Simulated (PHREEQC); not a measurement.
PHREEQC input (Pitzer model, pitzer.dat):

```
SOLUTION 1
  temp 25
  units mol/kgw
  pH 7 charge
  Br 1.23
  Na 3.8
  S(6) 1.4
  K 0.23
END
```

Output:

```
Initial solution 1.

-----------------------------Solution composition------------------------------

	Elements           Molality       Moles

	Br                1.230e+00   1.230e+00
	K                 2.300e-01   2.300e-01
	Na                3.800e+00   3.800e+00
	S(6)              1.400e+00   1.400e+00

----------------------------Description of solution----------------------------

                                       pH  =   7.250      Charge balance
                                       pe  =   4.000
    Specific Conductance (µS/cm,  25°C)  = 130869
                        Density (g/cm³)  =   1.23277
                               Volume (L)  =   1.07816
                        Activity of water  =   0.907
                 Ionic strength (mol/kgw)  =   5.430e+00
                       Mass of water (kg)  =   1.000e+00
                 Total alkalinity (eq/kg)  =  -4.417e-16
                       Temperature (°C)  =  25.00
                  Electrical balance (eq)  =  -6.528e-13
 Percent error, 100*(Cat-|An|)/(Cat+|An|)  =  -0.00
                               Iterations  =  12
                         Gamma iterations  =   5
                      Osmotic coefficient  =   0.81508
                         Density of water  =   0.99704
                                  Total H  = 1.110124e+02
                                  Total O  = 6.110622e+01

----------------------------Distribution of species----------------------------

                                                    MacInnes  MacInnes
                                MacInnes       Log       Log       Log    mole V
   Species          Molality    Activity  Molality  Activity     Gamma  cm³/mol

   OH-             3.565e-07   1.632e-07    -6.448    -6.787    -0.339      3.98
   H+              5.703e-08   5.623e-08    -7.244    -7.250    -0.006      0.00
   H2O             5.551e+01   9.068e-01     1.744    -0.042     0.000     18.07
Br            1.230e+00
   Br-             1.230e+00   8.024e-01     0.090    -0.096    -0.186     26.13
K             2.300e-01
   K+              2.300e-01   1.014e-01    -0.638    -0.994    -0.356     11.88
Na            3.800e+00
   Na+             3.800e+00   2.236e+00     0.580     0.350    -0.230      1.12
S(6)          1.400e+00
   SO4-2           1.400e+00   2.373e-02     0.146    -1.625    -1.771     25.75
   HSO4-           2.995e-07   1.271e-07    -6.524    -6.896    -0.372     41.98

------------------------------Saturation indices-------------------------------

  Phase               SI** log IAP   log K(298 K,   1 atm)

  Arcanite         -1.73     -3.61   -1.88  K2SO4
  Glaserite        -2.08     -5.88   -3.80  NaK3(SO4)2
  H2O(g)           -1.55     -0.04    1.50  H2O
  Mirabilite       -0.11     -1.35   -1.24  Na2SO4:10H2O
  Misenite        -52.02    -62.83  -10.81  K8H6(SO4)7
  Thenardite       -0.63     -0.93   -0.30  Na2SO4

**For a gas, SI = log10(fugacity). Fugacity = pressure * phi / 1 atm.
  For ideal gases, phi = 1.
```

No solid was allowed to form. Species that the database lacks are ignored. Rows of some solids may be left out of the saturation table. The pe isn't typed and stays at its default of 4, so the indices of metals, sulfur and redox gases mean little.
